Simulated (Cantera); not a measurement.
Standard-state values (1 bar) from the NASA 1993 polynomials, evaluated with Cantera. Values are per mole of reaction as written; species without (g) are pure solids or liquids, kept so even where they would boil at 1 bar. ZrN: taken at fixed stoichiometry.

### Question
Between 300 and 2973 K, where is each reaction favourable under standard conditions?
- 8 ZrN + 3 H2O(g) → 8 Zr + 2 NH3(g) + 3 N2O(g)

### Answer
- 8 ZrN + 3 H2O(g) → 8 Zr + 2 NH3(g) + 3 N2O(g): ΔG° is 3657 kJ at 300 K and 2418 kJ at 2973 K; it stays positive (K < 1). ΔH° is 3926 kJ and ΔS° 507 J/K at 2973 K.
